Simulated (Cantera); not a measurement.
Feed: 1 mol CuO, 12 mol CO, 0.14 mol N2, 0.45 mol CH4, at 140000 Pa.

Method: chemical equilibrium by Gibbs-energy minimisation in Cantera with the NASA 1993 tables (ideal gas, pure condensed phases). Candidate condensed phases: C, C6H6, C7H8, C8H18, Cu, CuO, Cu(OH)2, Cu2O, H2O; 139 gas species. Rates play no part.

### Question
Which condensed phases are stable at each of these points (T (K)): 1300, 1400, 1500, 1600, 1700, 1800, 1900?

### Answer
```csv
T (K),condensed phases,Cu condensed (%)
1300,Cu(s),100.0
1400,Cu(l),100.0
1500,Cu(l),100.0
1600,Cu(l),100.0
1700,Cu(l),99.8
1800,Cu(l),99.5
1900,Cu(l),98.4
```

At 1300 K the condensed part is Cu(s). From 1400 K to 1900 K the condensed part is Cu(l).
